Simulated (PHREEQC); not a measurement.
Part of a PHREEQC output (Pitzer model, pitzer.dat) (species under 1e-09 mol/kgw left out):

```
Initial solution 1.

-----------------------------Solution composition------------------------------

	Elements           Molality       Moles

	Ba                8.200e-03   8.200e-03
	C(4)              7.100e-06   7.100e-06
	Cl                1.640e-02   1.640e-02

----------------------------Description of solution----------------------------

                                       pH  =   5.780      Charge balance
                                       pe  =   4.000
    Specific Conductance (µS/cm,  41°C)  = 2733
                        Density (g/cm³)  =   0.99331
                               Volume (L)  =   1.00845
                        Activity of water  =   1.000
                 Ionic strength (mol/kgw)  =   2.460e-02
                       Mass of water (kg)  =   1.000e+00
                 Total alkalinity (eq/kg)  =   9.386e-18
                       Total CO2 (mol/kg)  =   7.100e-06
                       Temperature (°C)  =  41.00
                  Electrical balance (eq)  =   5.819e-13
 Percent error, 100*(Cat-|An|)/(Cat+|An|)  =   0.00
                               Iterations  =  11
                         Gamma iterations  =   3
                      Osmotic coefficient  =   0.90608
                         Density of water  =   0.99182
                                  Total H  = 1.110124e+02
                                  Total O  = 5.550623e+01

----------------------------Distribution of species----------------------------

                                                    MacInnes  MacInnes
                                MacInnes       Log       Log       Log    mole V
   Species          Molality    Activity  Molality  Activity     Gamma  cm³/mol

   H+              1.949e-06   1.660e-06    -5.710    -5.780    -0.070      0.00
   OH-             2.209e-08   1.882e-08    -7.656    -7.725    -0.069     -3.62
   H2O             5.551e+01   9.996e-01     1.744    -0.000     0.000     18.16
Ba            8.200e-03
   Ba+2            8.200e-03   4.400e-03    -2.086    -2.357    -0.270    -11.64
C(4)          7.100e-06
   CO2             5.173e-06   5.172e-06    -5.286    -5.286    -0.000     35.21
   HCO3-           1.927e-06   1.616e-06    -5.715    -5.792    -0.077     25.73
Cl            1.640e-02
   Cl-             1.640e-02   1.401e-02    -1.785    -1.853    -0.068     18.42

------------------------------Saturation indices-------------------------------

  Phase               SI** log IAP   log K(314 K,   1 atm)

  CO2(g)           -3.65     -5.29   -1.63  CO2
  H2O(g)           -1.12     -0.00    1.12  H2O

**For a gas, SI = log10(fugacity). Fugacity = pressure * phi / 1 atm.
  For ideal gases, phi = 1.
```

Question: What share of the C does its main species hold, and what mean charge does dissolved C carry?

Answer: CO2 holds 73 % of the C; over all its species the charge per C is -0.27.

Precipitation was switched off in this run. Constants without temperature data keep their 25 °C values here. Rows of some solids may be left out of the saturation table. The pe isn't typed and stays at its default of 4, so the indices of metals, sulfur and redox gases mean little. Solids whose constants lack an enthalpy keep their 25 °C log K in the table.
